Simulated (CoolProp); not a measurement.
A single-stage vapour-compression cycle with R1123: evaporating at 246.15 K (dew point), condensing at 268.15 K (bubble point), superheat 2 K, subcooling 2 K, compressor efficiency 0.75, no pressure losses. Each further row changes one setting.

Computed with CoolProp (reference Helmholtz-energy equation of state, Akasaka 2020).

```
case                              cooling COP  pressure ratio  discharge temperature (K)  refrigerating effect (kJ/kg)  volumetric capacity (kJ/m³)
--------------------------------  -----------  --------------  -------------------------  ----------------------------  ---------------------------
as stated                                7.53            2.08                      283.4                           172                         3410
evaporating temperature 251.15 K         10.1            1.74                      280.0                           175                         4110
condensing temperature 263.15 K          10.0            1.78                      275.7                           179                         3550
subcooling 7 K                           7.85            2.08                      283.4                           179                         3550
superheat 12 K                           7.48            2.08                      293.7                           181                         3390
compressor efficiency 0.65               6.53            2.08                      287.0                           172                         3410
```
